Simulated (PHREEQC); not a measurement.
PHREEQC input (ion-association model, phreeqc.dat):

```
SOLUTION 1
  temp 25
  units mmol/kgw
  pH 7 charge
  F 35.5
  Na 9.5
  N(-3) 6.1
  Si 2.6
END
```

Output (species under 1e-08 mol/kgw left out):

```
Initial solution 1.

-----------------------------Solution composition------------------------------

	Elements           Molality       Moles

	F                 3.550e-02   3.550e-02
	N(-3)             6.100e-03   6.100e-03
	Na                9.500e-03   9.500e-03
	Si                2.600e-03   2.600e-03

----------------------------Description of solution----------------------------

                                       pH  =   3.215      Charge balance
                                       pe  =   4.000
    Specific Conductance (µS/cm,  25°C)  = 1595
                        Density (g/cm³)  =   0.99782
                               Volume (L)  =   1.00328
                        Activity of water  =   0.999
                 Ionic strength (mol/kgw)  =   1.884e-02
                       Mass of water (kg)  =   1.000e+00
                 Total alkalinity (eq/kg)  =  -1.990e-02
                       Temperature (°C)  =  25.00
                  Electrical balance (eq)  =  -8.870e-13
 Percent error, 100*(Cat-|An|)/(Cat+|An|)  =  -0.00
                               Iterations  =   9
                                  Total H  = 1.110463e+02
                                  Total O  = 5.550622e+01

----------------------------Distribution of species----------------------------

                                               Log       Log       Log    mole V
   Species          Molality    Activity  Molality  Activity     Gamma  cm³/mol

   H+              6.837e-04   6.097e-04    -3.165    -3.215    -0.050      0.00
   H2O             5.551e+01   9.993e-01     1.744    -0.000     0.000     18.07
F             3.550e-02
   F-              1.069e-02   9.303e-03    -1.971    -2.031    -0.060     -1.22
   HF              8.469e-03   8.506e-03    -2.072    -2.070     0.002     12.50
   SiF6-2          2.600e-03   1.536e-03    -2.585    -2.814    -0.229     42.97
   HF2-            3.475e-04   3.036e-04    -3.459    -3.518    -0.059     22.16
   NaF             4.414e-05   4.433e-05    -4.355    -4.353     0.002      7.26
N(-3)         6.100e-03
   NH4+            6.100e-03   5.277e-03    -2.215    -2.278    -0.063     18.05
Na            9.500e-03
   Na+             9.456e-03   8.282e-03    -2.024    -2.082    -0.058     -1.33
   NaF             4.414e-05   4.433e-05    -4.355    -4.353     0.002      7.26
Si            2.600e-03
   SiF6-2          2.600e-03   1.536e-03    -2.585    -2.814    -0.229     42.97
   H4SiO4          1.126e-08   1.131e-08    -7.949    -7.947     0.002     52.08

------------------------------Saturation indices-------------------------------

  Phase               SI** log IAP   log K(298 K,   1 atm)

  Chalcedony       -4.39     -7.95   -3.55  SiO2
  H2(g)           -14.48    -17.58   -3.10  H2
  H2O(g)           -1.50     -0.00    1.50  H2O
  NH3(g)          -10.10     -8.31    1.80  NH3
  O2(g)           -54.33    -57.22   -2.89  O2
  Quartz           -3.97     -7.95   -3.98  SiO2
  SiO2(a)          -5.23     -7.95   -2.71  SiO2

**For a gas, SI = log10(fugacity). Fugacity = pressure * phi / 1 atm.
  For ideal gases, phi = 1.
```

This is a speciation only: nothing precipitates in the calculation. SiF6-2 is the database's only silicon fluoride. Rows of some solids may be left out of the saturation table. The pe isn't typed and stays at its default of 4, so the indices of metals, sulfur and redox gases mean little. The printed conductance leaves out ions that have no diffusion coefficient in the database.
